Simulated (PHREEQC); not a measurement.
Part of a PHREEQC output (Pitzer model, pitzer.dat) (species under 1e-09 mol/kgw left out):

```
Initial solution 1.

-----------------------------Solution composition------------------------------

	Elements           Molality       Moles

	B                 2.280e-02   2.280e-02
	Cl                1.960e+00   1.960e+00
	Mg                9.800e-01   9.800e-01
	Na                1.140e-02   1.140e-02

----------------------------Description of solution----------------------------

                                       pH  =   7.812      Charge balance
                                       pe  =   4.000
    Specific Conductance (µS/cm,  25°C)  = 91772
                        Density (g/cm³)  =   1.07047
                               Volume (L)  =   1.02307
                        Activity of water  =   0.943
                 Ionic strength (mol/kgw)  =   2.937e+00
                       Mass of water (kg)  =   1.000e+00
                 Total alkalinity (eq/kg)  =   1.140e-02
                       Temperature (°C)  =  25.00
                  Electrical balance (eq)  =   5.636e-12
 Percent error, 100*(Cat-|An|)/(Cat+|An|)  =   0.00
                               Iterations  =  19
                         Gamma iterations  =   5
                      Osmotic coefficient  =   1.10071
                         Density of water  =   0.99704
                                  Total H  = 1.110920e+02
                                  Total O  = 5.558588e+01

----------------------------Distribution of species----------------------------

                                                    MacInnes  MacInnes
                                MacInnes       Log       Log       Log    mole V
   Species          Molality    Activity  Molality  Activity     Gamma  cm³/mol

   OH-             4.229e-06   6.188e-07    -5.374    -6.208    -0.835      0.68
   H+              9.607e-09   1.542e-08    -8.017    -7.812     0.206      0.00
   H2O             5.551e+01   9.429e-01     1.744    -0.026     0.000     18.07
B             2.280e-02
   B(OH)3          1.137e-02   1.621e-02    -1.944    -1.790     0.154     39.23
   MgB(OH)4+       7.143e-03   7.580e-03    -2.146    -2.120     0.026     (0)
   B(OH)4-         4.157e-03   5.716e-04    -2.381    -3.243    -0.862     (0)
   B3O3(OH)4-      3.273e-05   9.212e-06    -4.485    -5.036    -0.551     (0)
   B4O5(OH)4-2     7.199e-06   2.544e-08    -5.143    -7.594    -2.452     (0)
Cl            1.960e+00
   Cl-             1.960e+00   1.117e+00     0.292     0.048    -0.244     19.53
Mg            9.800e-01
   Mg+2            9.728e-01   5.291e-01    -0.012    -0.276    -0.264    -19.15
   MgB(OH)4+       7.143e-03   7.580e-03    -2.146    -2.120     0.026     (0)
   MgOH+           4.820e-05   5.022e-05    -4.317    -4.299     0.018     (0)
Na            1.140e-02
   Na+             1.140e-02   1.143e-02    -1.943    -1.942     0.001      0.46

------------------------------Saturation indices-------------------------------

  Phase               SI** log IAP   log K(298 K,   1 atm)

  Bischofite       -4.93     -0.33    4.59  MgCl2:6H2O
  Borax            -8.01      4.45   12.46  Na2(B4O5(OH)4):8H2O
  Boric_acid,s     -1.76     -1.79   -0.03  B(OH)3
  Brucite          -1.81    -12.69  -10.88  Mg(OH)2
  H2O(g)           -1.53     -0.03    1.50  H2O
  Halite           -3.48     -1.89    1.58  NaCl
  MgCl2_2H2O      -14.79     -0.23   14.56  MgCl2:2H2O
  MgCl2_4H2O       -7.26     -0.28    6.98  MgCl2:4H2O
  NaB5O8:5H2O      -8.93     -3.03    5.89  NaB5O8:5H2O
  NaBO2:4H2O       -5.57      4.00    9.57  NaBO2:4H2O

**For a gas, SI = log10(fugacity). Fugacity = pressure * phi / 1 atm.
  For ideal gases, phi = 1.
```

Question: What share of the B does its main species hold, and what mean charge does dissolved B carry?

Answer: B(OH)3 holds 50 % of the B; over all its species the charge per B is 0.13.

This is a speciation only: nothing precipitates in the calculation. In brines, pH and single-ion activities rest on the MacInnes convention. Rows of some solids may be left out of the saturation table. The pe isn't typed and stays at its default of 4, so the indices of metals, sulfur and redox gases mean little.
